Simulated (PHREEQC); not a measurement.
A made-up water analysis in mmol/kgw, 25 °C, pH 6.21, pe 9.9:

| constituent | mmol/kgw |
|---|---|
| Na | 5.11 |
| K | 1.75 |
| Ca | 3.18 |
| Mg | 2.18 |
| Cl | 7.18 |
| S(6) | 1.75 |
| Alkalinity (meq/kgw) | 6.39 |
| Ba | 0.0033 |
| Zn | 0.0152 |
| F | 0.0599 |

Na is adjusted to close the charge balance.
Valence states are taken as typed.

Equilibrium calculation in PHREEQC: ion-association model, wateq4f.dat.

No solid was allowed to form.

### Question
Predict the ionic strength.

### Answer
ionic strength 0.0220 mol/kgw.

### Question
In which forms is C present?

### Answer
CO2 54 %, HCO3- 45 %, CaHCO3+ 0.9 %, MgHCO3+ 0.6 % of the C.

Saturation is exceeded, for instance for Barite; the values hold only as long as no solid forms. Complexes and solids missing from the database can't appear. The database's zinc carbonate complexes are estimates, stronger than later reviews accept.
